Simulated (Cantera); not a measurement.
Cantera run:

```python
import numpy as np
import cantera as ct

gas_names = """
    VO2 NO2 O N2O H H2O
""".split()
cond_names = """
    VN(s) V2O3(s) V2O3(L) VO(s) VO(L)
""".split()


def load(file, names, dense=False):
    # The tables refer to 1 bar. Condensed volumes are neglected.
    table = {s.name: s for s in ct.Species.list_from_file(file)}
    out = []
    for n in names:
        d = dict(table[n].input_data)
        d["thermo"] = dict(d["thermo"], **{"reference-pressure": 1e5})
        if dense:
            d["equation-of-state"] = {"model": "constant-volume", "density": "1e6 g/cm^3"}
        out.append(ct.Species.from_dict(d))
    return out


species = {s.name: s for s in load("nasa_gas.yaml", gas_names) + load("nasa_condensed.yaml", cond_names)}
# Each term lists the table entries of one substance; the one whose range holds T is used.
reactions = {
    '7 VO2(g) + VN = NO2(g) + 4 V2O3':
        [(-7, ['VO2']), (-1, ['VN(s)']), (1, ['NO2']), (4, ['V2O3(s)', 'V2O3(L)'])],
    'V2O3 + O(g) = 2 VO2(g)':
        [(-1, ['V2O3(s)', 'V2O3(L)']), (-1, ['O']), (2, ['VO2'])],
    'N2O(g) + 2 VO + 6 H(g) = 3 H2O(g) + 2 VN':
        [(-1, ['N2O']), (-2, ['VO(s)', 'VO(L)']), (-6, ['H']), (3, ['H2O']), (2, ['VN(s)'])],
}


def pick(names, T):
    return next(species[n] for n in names if species[n].thermo.min_temp <= T <= species[n].thermo.max_temp)


results = []
for label, terms in reactions.items():
    print(label)
    print("     T/K   dH/kJ  dS/(J/K)   dG/kJ   log10 K")
    for T in [800, 900, 1000, 1100, 1200, 1300, 1400, 1500, 1600, 1700, 1800]:
        used = [(nu, pick(names, T)) for nu, names in terms]
        dH = sum(nu * s.thermo.h(T) for nu, s in used) / 1e6
        dS = sum(nu * s.thermo.s(T) for nu, s in used) / 1e3
        dG = dH - T * dS / 1e3
        logK = -dG * 1e6 / (ct.gas_constant * T * np.log(10))
        results.append((label, T, dH, dS, dG, logK, [s.name for _, s in used]))
        print(f"{T:8g} {dH:8.1f} {dS:8.1f} {dG:8.1f} {logK:8.2f}")
```

Result:

```
7 VO2(g) + VN = NO2(g) + 4 V2O3
     T/K   dH/kJ  dS/(J/K)   dG/kJ   log10 K
     800  -2925.8  -1126.8  -2024.3   132.17
     900  -2910.7  -1109.1  -1912.5   111.00
    1000  -2895.0  -1092.6  -1802.4    94.15
    1100  -2878.5  -1076.8  -1694.0    80.44
    1200  -2861.0  -1061.6  -1587.1    69.08
    1300  -2842.6  -1046.9  -1481.6    59.53
    1400  -2823.2  -1032.5  -1377.7    51.40
    1500  -2802.7  -1018.4  -1275.1    44.40
    1600  -2781.1  -1004.5  -1174.0    38.33
    1700  -2758.4   -990.7  -1074.2    33.01
    1800  -2734.6   -977.1   -975.8    28.32
V2O3 + O(g) = 2 VO2(g)
     T/K   dH/kJ  dS/(J/K)   dG/kJ   log10 K
     800    482.4    228.4    299.7   -19.57
     900    477.9    223.1    277.1   -16.08
    1000    473.2    218.2    255.0   -13.32
    1100    468.4    213.6    233.4   -11.08
    1200    463.3    209.2    212.3    -9.24
    1300    458.0    204.9    191.6    -7.70
    1400    452.4    200.8    171.3    -6.39
    1500    446.6    196.8    151.4    -5.27
    1600    440.4    192.8    131.9    -4.31
    1700    434.0    188.9    112.9    -3.47
    1800    427.3    185.1     94.2    -2.73
N2O(g) + 2 VO + 6 H(g) = 3 H2O(g) + 2 VN
     T/K   dH/kJ  dS/(J/K)   dG/kJ   log10 K
     800  -1723.7   -420.3  -1387.4    90.59
     900  -1730.9   -428.8  -1345.0    78.06
    1000  -1737.9   -436.2  -1301.7    67.99
    1100  -1744.8   -442.8  -1257.8    59.72
    1200  -1751.4   -448.5  -1213.2    52.81
    1300  -1757.9   -453.7  -1168.1    46.93
    1400  -1764.1   -458.3  -1122.5    41.88
    1500  -1770.2   -462.5  -1076.4    37.48
    1600  -1776.2   -466.4  -1030.0    33.62
    1700  -1782.0   -469.9   -983.1    30.21
    1800  -1787.7   -473.2   -936.0    27.16
```

Source: NASA polynomial tables (part measured, part estimated), evaluated in Cantera. VN, VO: taken at fixed stoichiometry. Condensed species are held in their standard states even where they would react or evaporate.
